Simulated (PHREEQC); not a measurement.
Part of a PHREEQC output (ion-association model, wateq4f.dat) (species under 1e-09 mol/kgw left out):

```
Initial solution 1.

-----------------------------Solution composition------------------------------

	Elements           Molality       Moles

	K                 2.600e-01   2.600e-01
	S(6)              1.300e-01   1.300e-01

----------------------------Description of solution----------------------------

                                       pH  =   7.242      Charge balance
                                       pe  =   4.000
                        Activity of water  =   0.994
                 Ionic strength (mol/kgw)  =   3.205e-01
                       Mass of water (kg)  =   1.000e+00
                 Total alkalinity (eq/kg)  =  -4.113e-15
                       Temperature (°C)  =  25.00
                  Electrical balance (eq)  =   7.491e-10
 Percent error, 100*(Cat-|An|)/(Cat+|An|)  =   0.00
                               Iterations  =   4
                                  Total H  = 1.110124e+02
                                  Total O  = 5.602622e+01

----------------------------Distribution of species----------------------------

                                               Log       Log       Log    mole V
   Species          Molality    Activity  Molality  Activity     Gamma  cm³/mol

   OH-             2.599e-07   1.737e-07    -6.585    -6.760    -0.175     (0)
   H+              7.345e-08   5.728e-08    -7.134    -7.242    -0.108      0.00
   H2O             5.551e+01   9.940e-01     1.744    -0.003     0.000     18.07
K             2.600e-01
   K+              2.253e-01   1.523e-01    -0.647    -0.817    -0.170     (0)
   KSO4-           3.475e-02   2.494e-02    -1.459    -1.603    -0.144     (0)
S(6)          1.300e-01
   SO4-2           9.525e-02   2.331e-02    -1.021    -1.632    -0.611     (0)
   KSO4-           3.475e-02   2.494e-02    -1.459    -1.603    -0.144     (0)
   HSO4-           1.864e-07   1.298e-07    -6.729    -6.887    -0.157     (0)

------------------------------Saturation indices-------------------------------

  Phase               SI** log IAP   log K(298 K,   1 atm)

  H2(g)           -22.48    -25.63   -3.15  H2
  H2O(g)           -1.51     -0.00    1.51  H2O
  O2(g)           -38.22    -41.12   -2.89  O2

**For a gas, SI = log10(fugacity). Fugacity = pressure * phi / 1 atm.
  For ideal gases, phi = 1.
```

Q: What share of the S does its main species hold, and what mean charge does dissolved S carry?

A: SO4-2 holds 73 % of the S; over all its species the charge per S is -1.73.

This is a speciation only: nothing precipitates in the calculation. Rows of some solids may be left out of the saturation table. The pe isn't typed and stays at its default of 4, so the indices of metals, sulfur and redox gases mean little.
